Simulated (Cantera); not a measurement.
Charge: 1 mol SiC, 0.041 mol N2O, 56 mol H2, 0.0074 mol H2O.

Method: chemical equilibrium by Gibbs-energy minimisation in Cantera with the NASA 1993 tables (ideal gas, pure condensed phases). Candidate condensed phases: C, C6H6, C7H8, C8H18, H2O, Si, SiC, SiO2, Si2N2O, Si3N4; 151 gas species. Mutual solubility and eutectic melting of coexisting phases are not modelled. The tables hold silica as quartz up to 1696 K and as liquid above; real silica turns to tridymite and cristobalite and melts near 1996 K. Gases not in the tables: Si(OH)4. Rates play no part.

Stable condensed phases, one row left out:

```
T in °C \ P in Pa
            0.10    0.50     2.5      13      63     320    1600    7900   40000  200000 1000000
   1627        A       A       A       B       C       C       C       C       C       C       C
   1577        A       A       B       C       C       C       C       C       C       C       D
   1527        A       B       B       C       C       C       C       C       C       C       D
   1477        A       B       C       C       C       C       C       C       C       C       D
   1427        B       B       C       C       C       C       C       C       C       D       D
   1377        B       C       C       C       C       C       C       C       C       D       D
   1327        B       C       C       C       C       C       C       C       D       D       D
   1277        C       C       C       C       C       C       C       D       D       D       D
   1177        C       C       C       C       C       C       D       D       D       D       E
   1127        C       C       C       C       C       D       D       D       D       D       E
```

A: C; B: C + SiC; C: SiC; D: SiC + Si2N2O; E: SiC + SiO2 + Si2N2O.

### Question
Give the row for 1227 °C.

### Answer
0.10: SiC; 0.50: SiC; 2.5: SiC; 13: SiC; 63: SiC; 320: SiC; 1600: SiC; 7900: SiC + Si2N2O; 40000: SiC + Si2N2O; 200000: SiC + Si2N2O; 1000000: SiC + SiO2 + Si2N2O.
